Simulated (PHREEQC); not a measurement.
A solution holds 0.097 mol NaHS, 0.18 mol NaHCO3 and 3.8e-05 mol NaAsO2 per kg of water, at 20 °C. Closed to the air; pH follows from the charge balance.

Equilibrium calculation in PHREEQC: ion-association model, wateq4f.dat.

Each row changes one thing in this solution. No solid was allowed to form.

```csv
case,pH,ionic strength (mol/kgw),Na+ (mol/kgw),HS- (mol/kgw),H2S (mol/kgw),SI of Orpiment (As2S3),SI of Arsenolite (As2O3)
as made,8.20,0.265,0.262,0.0930,0.00390,-5.11,-22.56
temperature from 20 to 35 °C,7.96,0.263,0.261,0.0926,0.00431,-7.15,-23.27
NaHCO3 left out,9.85,0.0972,0.0970,0.0967,0.000104,-6.76,-19.43
diluted 100-fold with water,8.57,0.00280,0.00277,0.000945,2.46e-5,-7.40,-18.16
NaAsO2 from 3.8e-05 to 0.00038 mol/kgw,8.22,0.265,0.262,0.0926,0.00366,-3.13,-20.50
NaHCO3 from 0.18 to 0.162 mol/kgw,8.22,0.249,0.246,0.0932,0.00372,-5.13,-22.52
```

The polysulfide entries of wateq4f.dat were taken out for this run.
